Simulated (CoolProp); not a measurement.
A single-stage vapour-compression cycle with the fluid: evaporating at 246.15 K (dew point), condensing at 309.15 K (bubble point), superheat 10 K, subcooling 0 K, compressor efficiency 0.65, no pressure losses. The same conditions are run with several fluids, on thermodynamics alone (safety and materials aside).

The numbers come from the reference Helmholtz-energy equation of state of each fluid (R152A: Outcalt 1996; R11: Jacobsen 1992; 1-butene: Lemmon 2005; R1234yf: Lemmon 2022; R124: de Vries 1995; R407C: Lemmon 2003) in CoolProp. Blends and air are pseudo-pure fits.

| fluid | cooling COP | pressure ratio | discharge temperature (K) | refrigerating effect (kJ/kg) | volumetric capacity (kJ/m³) |
|---|---|---|---|---|---|
| R152A | 1.94 | 9.21 | 377.5 | 234 | 664 |
| R11 | 2.08 | 14.1 | 381.2 | 150 | (withheld) |
| 1-butene | 1.98 | 9.80 | 354.8 | (withheld) | 320 |
| R1234yf | 1.73 | (withheld) | 335.3 | (withheld) | (withheld) |
| R124 | (withheld) | (withheld) | 344.0 | 110 | 373 |
| R407C | 1.61 | 9.97 | 377.7 | 149 | 1010 |

Question: Complete the blanks.

Answer: 
- R11, volumetric capacity (kJ/m³): 106
- 1-butene, refrigerating effect (kJ/kg): 285
- R1234yf, pressure ratio: 8.15
- R1234yf, refrigerating effect (kJ/kg): 104
- R1234yf, volumetric capacity (kJ/m³): 659
- R124, cooling COP: 1.88
- R124, pressure ratio: 10.3
